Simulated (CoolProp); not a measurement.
A simple Rankine cycle with acetone: condensing at 304.15 K, boiler at 0.451 MPa, turbine inlet 385.8 K, turbine efficiency 0.85, pump efficiency 0.7, no recuperator. Each further row changes one setting.

Values from CoolProp's reference Helmholtz-energy equation of state, Lemmon 2006. It is a short technical equation, of lower accuracy than the large ones.

```
case                             thermal efficiency (%)  net work (kJ/kg)  heat in (kJ/kg)  turbine exit temperature (K)  volume ratio over the turbine
-------------------------------  ----------------------  ----------------  ---------------  ----------------------------  -----------------------------
as stated                                          14.9              92.7              622                         305.1                           9.95
turbine inlet 405.8 K                              15.1              99.9              659                         326.2                           9.92
condensing temperature 296.15 K                    16.3               104              639                         296.2                           13.6
boiler pressure 0.316 MPa                          13.1              82.7              632                         318.8                           7.02
turbine efficiency 0.75                            13.1              81.7              622                         312.8                           10.2
```

The expansion ends wet for: condensing temperature 296.15 K.
